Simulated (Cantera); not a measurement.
Input (Python, Cantera) and output of one run.

```python
import numpy as np
import cantera as ct

gas_names = """
    C CCL CCL2 CCL3 CCL4 C2 C2CL2 C2CL4 C2CL6 C3 C4 C5 CL CL2
""".split()
cond_names = """
    C(gr)
""".split()


def load(file, names, dense=False):
    # The tables refer to 1 bar. Condensed volumes are neglected.
    table = {s.name: s for s in ct.Species.list_from_file(file)}
    out = []
    for n in names:
        d = dict(table[n].input_data)
        d["thermo"] = dict(d["thermo"], **{"reference-pressure": 1e5})
        if dense:
            d["equation-of-state"] = {"model": "constant-volume", "density": "1e6 g/cm^3"}
        out.append(ct.Species.from_dict(d))
    return out


gas = ct.Solution(thermo="ideal-gas", species=load("nasa_gas.yaml", gas_names))
cond = {s.name: ct.Solution(thermo="fixed-stoichiometry", species=[s], name=s.name)
        for s in load("nasa_condensed.yaml", cond_names, dense=True)}
atoms = {
    'CCl4': {'C': 1, 'CL': 4},
}
top_T = {'C(gr)': 4500}  # K; cautious upper limits of use, not melting points


def equilibrate(T, P, feed):
    n = {}
    for name, mol in feed.items():
        for a, k in atoms[name].items():
            n[a] = n.get(a, 0.0) + k * mol
    gas.TPX = T, P, n
    mass = sum(n.values()) * gas.mean_molecular_weight
    gas.equilibrate("TP")
    valid = [c for c in cond.values() if c.min_temp <= T <= top_T.get(c.name, c.max_temp)]
    mix = ct.Mixture([(gas, mass / gas.mean_molecular_weight)] + [(c, 0.0) for c in valid])
    mix.T, mix.P = T, P
    mix.equilibrate("TP", solver="vcs", rtol=1e-11, max_steps=5000)
    return mix


results = []
feed = {'CCl4': 1}  # mol
T = 3523  # K
P = 10000  # Pa
mix = equilibrate(T, P, feed)
results.append((T, P, feed, dict(zip(mix.species_names, mix.species_moles))))
print(gas.report(threshold=0.0001))
for i in range(1, mix.n_phases):
    print(f"{mix.phase(i).name:16s} {mix.phase_moles(i):12.5e} mol")
```

It prints:

```
       temperature   3523 K
          pressure   10000 Pa
           density   0.01193 kg/m^3
  mean mol. weight   34.944 kg/kmol
   phase of matter   gas

                          1 kg             1 kmol
                     ---------------   ---------------
          enthalpy        7.4927e+06        2.6182e+08  J
   internal energy        6.6544e+06        2.3253e+08  J
           entropy            7197.3         2.515e+05  J/K
    Gibbs function       -1.7863e+07       -6.2422e+08  J
 heat capacity c_p            680.37             23775  J/K
 heat capacity c_v            442.44             15461  J/K

                      mass frac. Y      mole frac. X     chem. pot. / RT
                     ---------------   ---------------   ---------------
                 C         0.0066069          0.019222           -4.6988
               CCL        0.00040139        0.00029553           -26.974
                C2         0.0082163          0.011952           -9.3976
                C3          0.060453          0.058626           -14.096
                C4        0.00054339        0.00039522           -18.795
                C5         0.0021609         0.0012574           -23.494
                CL           0.92119           0.90804           -22.275
               CL2        0.00039593        0.00019514           -44.551
     [   +6 minor]         3.203e-05        1.2224e-05

C(gr)             0.00000e+00 mol
```

These are equilibrium values from Cantera (NASA tables, ideal gas, pure condensed phases), not measurements of a reactor. The tables' values for CCl are old estimates; treat these amounts as uncertain.
